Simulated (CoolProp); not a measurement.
A single-stage vapour-compression cycle with the fluid: evaporating at 256.15 K (dew point), condensing at 296.15 K (bubble point), superheat 10 K, subcooling 8 K, compressor efficiency 0.7, no pressure losses. The same conditions are run with several fluids, on thermodynamics alone (safety and materials aside).

Values from CoolProp's reference Helmholtz-energy equation of state of each fluid (isopentane: Lemmon 2006; R21: Platzer 1990; dimethyl ether: Wu 2011; ammonia: Gao 2020; R1336mzz(E): Akasaka 2023; R410A: Lemmon 2003). The equations of Platzer and Polt are older, rougher fits. Blends and air are pseudo-pure fits.

```json
[
 {"fluid": "isopentane", "cooling COP": "4.13", "pressure ratio": "5.47", "discharge temperature (K)": "316.1", "refrigerating effect (kJ/kg)": "321", "volumetric capacity (kJ/m³)": "166"},
 {"fluid": "R21", "cooling COP": "4.07", "pressure ratio": "5.16", "discharge temperature (K)": "359.9", "refrigerating effect (kJ/kg)": "226", "volumetric capacity (kJ/m³)": "352"},
 {"fluid": "dimethyl ether", "cooling COP": "4.04", "pressure ratio": "3.96", "discharge temperature (K)": "338.8", "refrigerating effect (kJ/kg)": "396", "volumetric capacity (kJ/m³)": "1210"},
 {"fluid": "ammonia", "cooling COP": "3.83", "pressure ratio": "4.35", "discharge temperature (K)": "410.9", "refrigerating effect (kJ/kg)": "1200", "volumetric capacity (kJ/m³)": "2070"},
 {"fluid": "R1336mzz(E)", "cooling COP": "4.02", "pressure ratio": "5.51", "discharge temperature (K)": "311.0", "refrigerating effect (kJ/kg)": "135", "volumetric capacity (kJ/m³)": "332"},
 {"fluid": "R410A", "cooling COP": "3.80", "pressure ratio": "3.52", "discharge temperature (K)": "341.0", "refrigerating effect (kJ/kg)": "202", "volumetric capacity (kJ/m³)": "3270"}
]
```
